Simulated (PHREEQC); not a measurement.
Part of a PHREEQC output (ion-association model, wateq4f.dat) (species under 1e-09 mol/kgw left out):

```
Initial solution 1.

-----------------------------Solution composition------------------------------

	Elements           Molality       Moles

	Al                9.178e-06   9.178e-06
	B                 2.717e-04   2.717e-04
	Ca                1.056e-02   1.056e-02
	Cl                1.052e-02   1.052e-02
	K                 4.308e-03   4.308e-03
	Mg                8.330e-04   8.330e-04
	Na                1.034e-02   1.034e-02
	S(6)              1.409e-02   1.409e-02

----------------------------Description of solution----------------------------

                                       pH  =   3.020
                                       pe  =  10.400
                        Activity of water  =   0.999
                 Ionic strength (mol/kgw)  =   4.882e-02
                       Mass of water (kg)  =   1.000e+00
                 Total alkalinity (eq/kg)  =  -1.651e-03
                       Temperature (°C)  =  25.00
                  Electrical balance (eq)  =   4.014e-04
 Percent error, 100*(Cat-|An|)/(Cat+|An|)  =   0.65
                               Iterations  =   7
                                  Total H  = 1.110149e+02
                                  Total O  = 5.556339e+01

----------------------------Distribution of species----------------------------

                                               Log       Log       Log    mole V
   Species          Molality    Activity  Molality  Activity     Gamma  cm³/mol

   H+              1.117e-03   9.550e-04    -2.952    -3.020    -0.068      0.00
   H2O             5.551e+01   9.992e-01     1.744    -0.000     0.000     18.07
Al            9.178e-06
   AlSO4+          6.650e-06   5.468e-06    -5.177    -5.262    -0.085     (0)
   Al+3            1.565e-06   3.811e-07    -5.805    -6.419    -0.613     (0)
   Al(SO4)2-       9.540e-07   7.845e-07    -6.020    -6.105    -0.085     (0)
   AlOH+2          8.349e-09   3.961e-09    -8.078    -8.402    -0.324     (0)
   AlHSO4+2        1.011e-09   4.630e-10    -8.995    -9.334    -0.339     (0)
B             2.717e-04
   H3BO3           2.717e-04   2.748e-04    -3.566    -3.561     0.005     (0)
Ca            1.056e-02
   Ca+2            7.388e-03   3.515e-03    -2.131    -2.454    -0.323     (0)
   CaSO4           3.146e-03   3.182e-03    -2.502    -2.497     0.005     (0)
   CaHSO4+         2.164e-05   1.780e-05    -4.665    -4.750    -0.085     (0)
Cl            1.052e-02
   Cl-             1.052e-02   8.568e-03    -1.978    -2.067    -0.089     (0)
K             4.308e-03
   K+              4.177e-03   3.402e-03    -2.379    -2.468    -0.089     (0)
   KSO4-           1.307e-04   1.084e-04    -3.884    -3.965    -0.081     (0)
Mg            8.330e-04
   Mg+2            5.508e-04   2.683e-04    -3.259    -3.571    -0.312     (0)
   MgSO4           2.822e-04   2.854e-04    -3.549    -3.545     0.005     (0)
Na            1.034e-02
   Na+             1.011e-02   8.336e-03    -1.995    -2.079    -0.084     (0)
   NaSO4-          2.284e-04   1.895e-04    -3.641    -3.722    -0.081     (0)
S(6)          1.409e-02
   SO4-2           9.760e-03   4.537e-03    -2.011    -2.343    -0.333     (0)
   CaSO4           3.146e-03   3.182e-03    -2.502    -2.497     0.005     (0)
   HSO4-           5.122e-04   4.212e-04    -3.291    -3.375    -0.085     (0)
   MgSO4           2.822e-04   2.854e-04    -3.549    -3.545     0.005     (0)
   NaSO4-          2.284e-04   1.895e-04    -3.641    -3.722    -0.081     (0)
   KSO4-           1.307e-04   1.084e-04    -3.884    -3.965    -0.081     (0)
   CaHSO4+         2.164e-05   1.780e-05    -4.665    -4.750    -0.085     (0)
   AlSO4+          6.650e-06   5.468e-06    -5.177    -5.262    -0.085     (0)
   Al(SO4)2-       9.540e-07   7.845e-07    -6.020    -6.105    -0.085     (0)
   AlHSO4+2        1.011e-09   4.630e-10    -8.995    -9.334    -0.339     (0)

------------------------------Saturation indices-------------------------------

  Phase               SI** log IAP   log K(298 K,   1 atm)

  Al(OH)3(a)       -8.16      2.64   10.80  Al(OH)3
  AlumK            -8.41    -13.58   -5.17  KAl(SO4)2:12H2O
  Alunite          -6.89     -8.29   -1.40  KAl3(SO4)2(OH)6
  Basaluminite    -20.52      2.18   22.70  Al4(OH)10SO4
  Boehmite         -5.94      2.64    8.58  AlOOH
  Brucite         -14.37      2.47   16.84  Mg(OH)2
  Diaspore         -4.24      2.64    6.88  AlOOH
  Epsomite         -3.78     -5.92   -2.14  MgSO4:7H2O
  Gibbsite         -5.47      2.64    8.11  Al(OH)3
  Gypsum           -0.22     -4.80   -4.58  CaSO4:2H2O
  H2(g)           -26.84    -29.99   -3.15  H2
  H2O(g)           -1.51     -0.00    1.51  H2O
  Halite           -5.73     -4.15    1.58  NaCl
  Jurbanite        -2.51     -5.74   -3.23  AlOHSO4
  Mirabilite       -5.39     -6.50   -1.11  Na2SO4:10H2O
  O2(g)           -29.51    -32.40   -2.89  O2
  Portlandite     -19.21      3.59   22.80  Ca(OH)2
  Thenardite       -6.32     -6.50   -0.18  Na2SO4

**For a gas, SI = log10(fugacity). Fugacity = pressure * phi / 1 atm.
  For ideal gases, phi = 1.
```

What share of the Mg does its main species hold, and what mean charge does dissolved Mg carry?

Mg+2 holds 66 % of the Mg; over all its species the charge per Mg is 1.32.

Precipitation was switched off in this run. Rows of some solids may be left out of the saturation table.
